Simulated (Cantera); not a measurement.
Cantera run:

```python
import numpy as np
import cantera as ct

gas_names = """
    TiO O2 TiCL4
""".split()
cond_names = """
    TiCL4(L) TiCL2(s) TiCL3(s) TiO2(ru) TiO2(L) Ti3O5(a) Ti3O5(b) Ti3O5(L)
""".split()


# ... load() reads the species with a 1 bar reference pressure and builds the phases ...
species = {s.name: s for s in load("nasa_gas.yaml", gas_names) + load("nasa_condensed.yaml", cond_names)}
# Each term lists the table entries of one substance; the one whose range holds T is used.
reactions = {
    '2 TiCl4 + 2 TiO(g) = O2(g) + 4 TiCl2':
        [(-2, ['TiCL4(L)']), (-2, ['TiO']), (1, ['O2']), (4, ['TiCL2(s)'])],
    '4 TiCl3 + 5 TiO2 = 3 TiCl4(g) + 2 Ti3O5':
        [(-4, ['TiCL3(s)']), (-5, ['TiO2(ru)', 'TiO2(L)']), (3, ['TiCL4']), (2, ['Ti3O5(a)', 'Ti3O5(b)', 'Ti3O5(L)'])],
}


def pick(names, T):
    return next(species[n] for n in names if species[n].thermo.min_temp <= T <= species[n].thermo.max_temp)


results = []
for label, terms in reactions.items():
    print(label)
    print("     T/K   dH/kJ  dS/(J/K)   dG/kJ   log10 K")
    for T in [300, 423, 433, 443, 453, 463, 473, 483, 493, 503, 513]:
        used = [(nu, pick(names, T)) for nu, names in terms]
        dH = sum(nu * s.thermo.h(T) for nu, s in used) / 1e6
        dS = sum(nu * s.thermo.s(T) for nu, s in used) / 1e3
        dG = dH - T * dS / 1e3
        logK = -dG * 1e6 / (ct.gas_constant * T * np.log(10))
        results.append((label, T, dH, dS, dG, logK, [s.name for _, s in used]))
        print(f"{T:8g} {dH:8.1f} {dS:8.1f} {dG:8.1f} {logK:8.2f}")
```

It prints:

```
2 TiCl4 + 2 TiO(g) = O2(g) + 4 TiCl2
     T/K   dH/kJ  dS/(J/K)   dG/kJ   log10 K
     300   -562.5   -417.6   -437.2    76.12
     423   -567.4   -431.5   -384.9    47.52
     433   -567.7   -432.3   -380.5    45.91
     443   -568.0   -433.0   -376.2    44.36
     453   -568.4   -433.7   -371.9    42.88
     463   -568.7   -434.4   -367.5    41.46
     473   -569.0   -435.1   -363.2    40.11
     483   -569.3   -435.7   -358.8    38.81
     493   -569.6   -436.3   -354.5    37.56
     503   -569.9   -436.9   -350.1    36.36
     513   -570.1   -437.4   -345.7    35.20
4 TiCl3 + 5 TiO2 = 3 TiCl4(g) + 2 Ti3O5
     T/K   dH/kJ  dS/(J/K)   dG/kJ   log10 K
     300    402.8    512.5    249.0   -43.36
     423    396.5    494.7    187.2   -23.12
     433    396.1    493.8    182.3   -21.99
     443    395.7    492.8    177.4   -20.91
     453    421.8    550.8    172.3   -19.86
     463    421.2    549.5    166.8   -18.81
     473    420.6    548.3    161.3   -17.81
     483    420.0    547.0    155.8   -16.85
     493    419.4    545.8    150.3   -15.93
     503    418.8    544.6    144.9   -15.05
     513    418.2    543.3    139.5   -14.20
```

Source: NASA polynomial tables (part measured, part estimated), evaluated in Cantera. Condensed species are held in their standard states even where they would react or evaporate.
